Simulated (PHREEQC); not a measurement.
Part of a PHREEQC output (ion-association model, phreeqc.dat) (species under 1e-09 mol/kgw left out):

```
Initial solution 1.

-----------------------------Solution composition------------------------------

	Elements           Molality       Moles

	F                 2.300e-02   2.300e-02
	Na                1.000e-03   1.000e-03
	Si                2.600e-07   2.600e-07

----------------------------Description of solution----------------------------

                                       pH  =   2.779      Charge balance
                                       pe  =   4.000
    Specific Conductance (µS/cm,  86°C)  = 2087
                        Density (g/cm³)  =   0.96816
                               Volume (L)  =   1.03338
                        Activity of water  =   1.000
                 Ionic strength (mol/kgw)  =   2.765e-03
                       Mass of water (kg)  =   1.000e+00
                 Total alkalinity (eq/kg)  =  -2.200e-02
                       Temperature (°C)  =  86.00
                  Electrical balance (eq)  =  -2.590e-19
 Percent error, 100*(Cat-|An|)/(Cat+|An|)  =  -0.00
                               Iterations  =  19
                                  Total H  = 1.110344e+02
                                  Total O  = 5.550622e+01

----------------------------Distribution of species----------------------------

                                               Log       Log       Log    mole V
   Species          Molality    Activity  Molality  Activity     Gamma  cm³/mol

   H+              1.766e-03   1.663e-03    -2.753    -2.779    -0.026      0.00
   H2O             5.551e+01   9.996e-01     1.744    -0.000     0.000     18.61
F             2.300e-02
   HF              2.002e-02   2.003e-02    -1.699    -1.698     0.000     13.98
   F-              2.550e-03   2.387e-03    -2.593    -2.622    -0.029     -3.00
   HF2-            2.145e-04   2.009e-04    -3.668    -3.697    -0.028     22.12
   NaF             1.285e-06   1.286e-06    -5.891    -5.891     0.000      8.52
   SiF6-2          2.505e-07   1.936e-07    -6.601    -6.713    -0.112     41.60
Na            1.000e-03
   Na+             9.987e-04   9.360e-04    -3.001    -3.029    -0.028      0.19
   NaF             1.285e-06   1.286e-06    -5.891    -5.891     0.000      8.52
Si            2.600e-07
   SiF6-2          2.505e-07   1.936e-07    -6.601    -6.713    -0.112     41.60
   H4SiO4          9.537e-09   9.543e-09    -8.021    -8.020     0.000     49.20

------------------------------Saturation indices-------------------------------

  Phase               SI** log IAP   log K(359 K,   1 atm)

  Chalcedony       -5.06     -8.02   -2.96  SiO2
  H2(g)           -13.81    -16.93   -3.12  H2
  H2O(g)           -0.23     -0.00    0.23  H2O
  O2(g)           -39.07    -42.18   -3.11  O2
  Quartz           -4.79     -8.02   -3.23  SiO2
  SiO2(a)          -5.72     -8.02   -2.30  SiO2

**For a gas, SI = log10(fugacity). Fugacity = pressure * phi / 1 atm.
  For ideal gases, phi = 1.
```

**Question.** What share of the F does its main species hold, and what mean charge does dissolved F carry?

**Answer.** HF holds 87 % of the F; over all its species the charge per F is -0.12.

This is a speciation only: nothing precipitates in the calculation. Away from 25 °C the constants follow the database's enthalpies or fits; those with neither stay at their 25 °C values. SiF6-2 is the database's only silicon fluoride. Rows of some solids may be left out of the saturation table. The pe isn't typed and stays at its default of 4, so the indices of metals, sulfur and redox gases mean little. The printed conductance leaves out ions that have no diffusion coefficient in the database. Solids whose constants lack an enthalpy keep their 25 °C log K in the table.
